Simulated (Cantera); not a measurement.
Dilute partial oxidation

An isothermal, constant-pressure homogeneous reactor starts with 2.23 % C2H6, 0.901 % O2, 96.9 % N2, equivalence ratio 8.7, at 1125 K and 1.90 bar.

Computed with Cantera and GRI-Mech 3.0 (53 species, 325 reactions). GRI-Mech 3.0 stops at C3 and has no aromatics, soot or wall deposition, so with more carbon than oxygen in the feed, carbon stays in small species such as C2H2 where larger ones or solid carbon would form.

```json
[
 {"t (s)": "2.00e-5", "x C2H6": "0.0223", "x O2": "0.00901", "x H": "2.05e-10", "x H2": "1.63e-9", "x C2H4": "2.68e-9"},
 {"t (s)": "6.19e-5", "x C2H6": "0.0223", "x O2": "0.00901", "x H": "1.37e-9", "x H2": "3.65e-8", "x C2H4": "5.79e-8"},
 {"t (s)": "0.000192", "x C2H6": "0.0223", "x O2": "0.00901", "x H": "5.55e-9", "x H2": "5.52e-7", "x C2H4": "8.50e-7"},
 {"t (s)": "0.000593", "x C2H6": "0.0223", "x O2": "0.00901", "x H": "1.30e-8", "x H2": "4.98e-6", "x C2H4": "7.30e-6"},
 {"t (s)": "0.00184", "x C2H6": "0.0222", "x O2": "0.00900", "x H": "2.39e-8", "x H2": "3.07e-5", "x C2H4": "4.29e-5"},
 {"t (s)": "0.00568", "x C2H6": "0.0219", "x O2": "0.00892", "x H": "7.99e-8", "x H2": "0.000243", "x C2H4": "0.000354"},
 {"t (s)": "0.0176", "x C2H6": "0.0162", "x O2": "0.00750", "x H": "8.90e-7", "x H2": "0.00393", "x C2H4": "0.00560"},
 {"t (s)": "0.0545", "x C2H6": "0.00143", "x O2": "0.000208", "x H": "5.15e-7", "x H2": "0.0180", "x C2H4": "0.0135"},
 {"t (s)": "0.169", "x C2H6": "0.000545", "x O2": "1.52e-5", "x H": "1.27e-7", "x H2": "0.0193", "x C2H4": "0.0133"},
 {"t (s)": "0.522", "x C2H6": "0.000270", "x O2": "8.30e-7", "x H": "6.57e-8", "x H2": "0.0200", "x C2H4": "0.0127"},
 {"t (s)": "1.62", "x C2H6": "0.000185", "x O2": "2.66e-9", "x H": "5.20e-8", "x H2": "0.0211", "x C2H4": "0.0116"},
 {"t (s)": "5.00", "x C2H6": "0.000163", "x O2": "<1e-12", "x H": "4.92e-8", "x H2": "0.0221", "x C2H4": "0.0101"}
]
```
x: mole fraction; the columns are a selection and need not sum to one.

Equilibrium at this temperature and pressure: C2H6 7.80e-6, O2 <1e-12, H 4.86e-9, H2 0.0224, C2H4 0.000463 (gas phase only).
